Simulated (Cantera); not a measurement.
Cantera with NASA thermochemical tables; ideal gases at 1 bar, condensed phases pure. Values are per mole of reaction as written; species without (g) are pure solids or liquids, kept so even where they would boil at 1 bar.

Li3N ⇌ 3 Li + N(g)

```tsv
T (K)	ΔH° (kJ)	ΔS° (J/K)	ΔG° (kJ)	log10 K	condensed phases
300	[?]	[?]	[?]	[?]	Li3N(s), Li(s)
548	650.2	207.8	536.4	-51.12	Li3N(s), Li(l)
648	650.5	208.4	515.5	-41.56	Li3N(s), Li(l)
748	649.9	207.4	494.7	-34.55	Li3N(s), Li(l)
848	[?]	[?]	[?]	[?]	Li3N(s), Li(l)
948	[?]	[?]	[?]	[?]	Li3N(s), Li(l)
1048	[?]	[?]	[?]	[?]	Li3N(s), Li(l)
```

Q: Some entries are withheld; supply them.

A: 
- 300, ΔH° (kJ): 637.3
- 300, ΔS° (J/K): 178.1
- 300, ΔG° (kJ): 583.8
- 300, log10 K: -101.65
- 848, ΔH° (kJ): 648.2
- 848, ΔS° (J/K): 205.4
- 848, ΔG° (kJ): 474.1
- 848, log10 K: -29.20
- 948, ΔH° (kJ): 645.7
- 948, ΔS° (J/K): 202.6
- 948, ΔG° (kJ): 453.7
- 948, log10 K: -25.00
- 1048, ΔH° (kJ): 642.3
- 1048, ΔS° (J/K): 199.2
- 1048, ΔG° (kJ): 433.6
- 1048, log10 K: -21.61
